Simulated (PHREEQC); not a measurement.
Consider water at 25 °C with 0.02 mol HF, 0.12 mol NH4F, 6.8e-06 mol H4SiO4 and 0.012 mol H3PO4 per kg of water. Closed to the air; pH follows from the charge balance.

Equilibrium calculation in PHREEQC: ion-association model, phreeqc.dat.

| quantity | before | after |
|---|---|---|
| pH | 3.68 | 6.59 |
| ionic strength (mol/kgw) | 0.120 | 0.124 |
| F- (mol/kgw) | 0.0998 | 0.0200 |
| HF (mol/kgw) | 0.0228 | 5.55e-6 |
| HF2- (mol/kgw) | 0.00869 | 4.24e-7 |
| H3PO4 (mol/kgw) | 0.000273 | 2.21e-7 |
| SI of Quartz (SiO2) | -10.34 | -1.17 |

Q: Name the change that produced these shifts.
(A) H3PO4 from 0.012 to 0.0108 mol/kgw
(B) temperature from 25 to 35 °C
(C) NH4F replaced by NH4HCO3 at the same molality
(D) temperature from 25 to 85 °C
(E) HF left out

A: C, NH4F replaced by NH4HCO3 at the same molality

No solid was allowed to form. Carbamate, which ammonia and carbonate form, is missing from the database. SiF6-2 is the database's only silicon fluoride.
